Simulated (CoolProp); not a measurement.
CHF3 (R23) at 298.15 K and 2.97 MPa flows at 0.17 m/s in a round tube of 50 mm bore and 15 µm roughness, fully developed (64/Re and Nu = 3.66 if laminar; Colebrook and Gnielinski if turbulent). Each further row changes one setting.

Values from CoolProp's reference Helmholtz-energy equation of state, Penoncello 2003.

| case | Reynolds number | Darcy friction factor | pressure drop (Pa/m) | heat-transfer coefficient (W/(m² K)) | mass flow (kg/h) |
|---|---|---|---|---|---|
| as stated | ___ | 0.0211 | ___ | 61.5 | 139 |
| velocity 0.34 m/s | 122000 | ___ | 2.53 | 111 | 278 |
| diameter 100 mm | 122000 | ___ | 0.303 | ___ | ___ |

Question: Complete the blanks.

Answer: 
- as stated, Reynolds number: 60900
- as stated, pressure drop (Pa/m): 0.706
- velocity 0.34 m/s, Darcy friction factor: 0.0189
- diameter 100 mm, Darcy friction factor: 0.0181
- diameter 100 mm, heat-transfer coefficient (W/(m² K)): 53.3
- diameter 100 mm, mass flow (kg/h): 556

Viscosity comes from a separate model (Shan 2000). Thermal conductivity comes from a separate model (Shan 2000).
